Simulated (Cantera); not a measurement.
An isothermal, constant-pressure homogeneous reactor starts with 0.163 % C₂H₄, 0.946 % O₂, 98.9 % N₂, equivalence ratio 0.52, at 1550 K and 2.80 bar.

Computed with Cantera and GRI-Mech 3.0 (53 species, 325 reactions). GRI-Mech 3.0 was tuned for natural gas; its chemistry of ethylene as a main component is partial and can be far from experiment.

x: mole fraction; the columns are a selection and need not sum to one.

```tsv
t (s)	x C₂H₄	x O₂	x CH₂	x O	x NO₂	x NO	x HCN
4.00e-5	0.00163	0.00946	4.05e-11	4.45e-8	<1e-12	<1e-12	<1e-12
0.000120	0.000810	0.00860	4.42e-6	7.42e-5	8.10e-11	8.30e-8	1.40e-7
0.000359	<1e-12	[?]	<1e-12	[?]	[?]	[?]	[?]
0.00108	<1e-12	0.00483	<1e-12	0.000189	8.11e-9	4.77e-6	1.34e-11
0.00323	<1e-12	0.00461	<1e-12	4.35e-5	1.74e-8	5.22e-6	<1e-12
0.00967	<1e-12	0.00456	<1e-12	8.34e-6	2.68e-8	5.40e-6	<1e-12
0.0290	<1e-12	0.00455	<1e-12	1.67e-6	1.86e-8	5.45e-6	<1e-12
0.0868	<1e-12	0.00455	<1e-12	4.84e-7	8.46e-9	5.47e-6	<1e-12
0.260	<1e-12	0.00455	<1e-12	3.21e-7	6.28e-9	5.48e-6	<1e-12
0.780	<1e-12	0.00455	<1e-12	3.18e-7	6.25e-9	5.51e-6	<1e-12
2.34	<1e-12	0.00455	<1e-12	3.18e-7	6.32e-9	5.57e-6	<1e-12
7.00	<1e-12	0.00455	<1e-12	3.18e-7	6.53e-9	5.76e-6	<1e-12
```

Problem. Complete the blanks.

Solution. 
- 0.000359, x O₂: 0.00532
- 0.000359, x O: 0.000547
- 0.000359, x NO₂: 4.00e-9
- 0.000359, x NO: 3.71e-6
- 0.000359, x HCN: 2.30e-8
